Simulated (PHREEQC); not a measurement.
Part of a PHREEQC output (ion-association model, phreeqc.dat) (species under 1e-09 mol/kgw left out):

```
Initial solution 1.

-----------------------------Solution composition------------------------------

	Elements           Molality       Moles

	C(4)              1.720e-03   1.720e-03
	N(-3)             1.700e-03   1.700e-03
	Si                1.900e-06   1.900e-06

----------------------------Description of solution----------------------------

                                       pH  =   7.967      Charge balance
                                       pe  =   4.000
    Specific Conductance (µS/cm,   9°C)  = 127
                        Density (g/cm³)  =   0.99985
                               Volume (L)  =   1.00028
                        Activity of water  =   1.000
                 Ionic strength (mol/kgw)  =   1.680e-03
                       Mass of water (kg)  =   1.000e+00
                 Total alkalinity (eq/kg)  =   1.700e-03
                       Total CO2 (mol/kg)  =   1.720e-03
                       Temperature (°C)  =   8.90
                  Electrical balance (eq)  =  -2.815e-14
 Percent error, 100*(Cat-|An|)/(Cat+|An|)  =  -0.00
                               Iterations  =   5
                                  Total H  = 1.110209e+02
                                  Total O  = 5.551133e+01

----------------------------Distribution of species----------------------------

                                               Log       Log       Log    mole V
   Species          Molality    Activity  Molality  Activity     Gamma  cm³/mol

   OH-             2.586e-07   2.472e-07    -6.587    -6.607    -0.019     -5.10
   H+              1.124e-08   1.078e-08    -7.949    -7.967    -0.018      0.00
   H2O             5.551e+01   9.999e-01     1.744    -0.000     0.000     18.02
C(4)          1.720e-03
   HCO3-           1.663e-03   1.592e-03    -2.779    -2.798    -0.019     23.00
   CO2             5.114e-05   5.116e-05    -4.291    -4.291     0.000     33.60
   CO3-2           5.538e-06   4.649e-06    -5.257    -5.333    -0.076     -7.58
N(-3)         1.700e-03
   NH4+            1.675e-03   1.600e-03    -2.776    -2.796    -0.020     17.23
   NH3             2.535e-05   2.535e-05    -4.596    -4.596     0.000     23.41
Si            1.900e-06
   H4SiO4          1.886e-06   1.886e-06    -5.725    -5.724     0.000     53.82
   H3SiO4-         1.445e-08   1.382e-08    -7.840    -7.859    -0.019     27.33

------------------------------Saturation indices-------------------------------

  Phase               SI** log IAP   log K(282 K,   1 atm)

  Chalcedony       -1.98     -5.72   -3.75  SiO2
  CO2(g)           -3.04     -4.29   -1.25  CO2
  H2(g)           -23.96    -27.01   -3.05  H2
  H2O(g)           -1.94     -0.00    1.94  H2O
  NH3(g)           -6.75     -4.60    2.15  NH3
  O2(g)           -41.10    -43.85   -2.75  O2
  Quartz           -1.49     -5.72   -4.23  SiO2
  SiO2(a)          -2.87     -5.72   -2.85  SiO2

**For a gas, SI = log10(fugacity). Fugacity = pressure * phi / 1 atm.
  For ideal gases, phi = 1.
```

Task: What share of the N does its main species hold, and what mean charge does dissolved N carry?

Result: NH4+ holds 99 % of the N; over all its species the charge per N is 0.99.

Precipitation was switched off in this run. Constants without temperature data keep their 25 °C values here. Rows of some solids may be left out of the saturation table. The pe isn't typed and stays at its default of 4, so the indices of metals, sulfur and redox gases mean little. Solids whose constants lack an enthalpy keep their 25 °C log K in the table.
